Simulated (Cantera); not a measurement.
Charge: 1 mol Si2H6, 0.31 mol O2, 17 mol N2, equilibrated at 10.0 Torr.

Equilibrium computed with Cantera from the NASA thermochemical tables; the gas is ideal and each condensed phase is pure. Candidate condensed phases: H2O, Si, SiO2, Si2N2O, Si3N4; 35 gas species. The feed counts by its element totals alone. N2 is the only nitrogen source here; it is nearly inert below about 1500 K, so the nitride shown seldom forms there in practice. Mutual solubility and eutectic melting of coexisting phases are not modelled. The numbers say what is thermodynamically allowed, not how fast it happens.

Over these rows the condensed part is Si2N2O(s) + Si3N4(s). Partial pressures as log10 of bar:

```csv
T (K),1000/T (1/K),log p SiO,log p N2,log p H2
1375,0.7273,-8.69,-1.95,-2.67
1450,0.6897,-7.55,-1.95,-2.67
1525,0.6557,?,-1.95,-2.67
1600,0.6250,-5.60,-1.95,-2.67
1675,0.5970,-4.76,-1.95,-2.68
1750,0.5714,-3.99,-1.95,-2.68
```

Q: Fit log p(SiO) = a + b·(1000/T) to the five rows, give the apparent enthalpy, and predict the row at 1525 K.

A: Means: 1000/T = 0.6421, log p = -6.118. Sxy = -0.507851, Sxx = 0.0168497, so b = -30.14 and a = -6.118 − (-30.14)×0.6421 = 13.23.
Apparent enthalpy: −19.145 × (-30.14) = 577 kJ/mol. With the condensed phases at unit activity, Si2N2O(s) = SiO(g) + 1/3 Si3N4(s) + 1/3 N2(g) links this pressure to the main gases: over the six rows their terms move log p by +0.00 in all, so the slope is close to that reaction's ΔH°. The five rows lie within 0.01 of the line.
Prediction at 1525 K: 13.23 + (-30.14)×0.6557 = -6.53. The computed value is -6.52, 0.01 from the line.
